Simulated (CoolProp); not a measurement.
A single-stage vapour-compression cycle with the fluid: evaporating at 329.15 K (dew point), condensing at 367.15 K (bubble point), superheat 8 K, subcooling 2 K, compressor efficiency 0.8, no pressure losses. The same conditions are run with several fluids, on thermodynamics alone (safety and materials aside).

Model: reference Helmholtz-energy equation of state of each fluid (dimethyl carbonate: Zhou 2011; isobutane: Bücker 2006; R21: Platzer 1990; n-hexane: Thol 2019; 1-butene: Lemmon 2005; cyclohexane: Zhou 2014), in CoolProp. The equations of Platzer and Polt are older, rougher fits.

Task: Rank dimethyl carbonate, isobutane, R21, n-hexane, 1-butene, cyclohexane by cooling COP, highest first.

Result: dimethyl carbonate (6.30), cyclohexane (6.18), R21 (5.99), n-hexane (5.93), 1-butene (5.51), isobutane (5.19)

```tsv
fluid	pressure ratio	discharge temperature (K)	refrigerating effect (kJ/kg)	volumetric capacity (kJ/m³)
dimethyl carbonate	3.84	379.2	340	329
isobutane	2.24	371.9	205	3990
R21	2.50	392.4	176	3330
n-hexane	3.15	367.2	269	572
1-butene	2.30	375.4	243	3900
cyclohexane	3.29	371.6	309	427
```

The compression ends wet for: n-hexane.
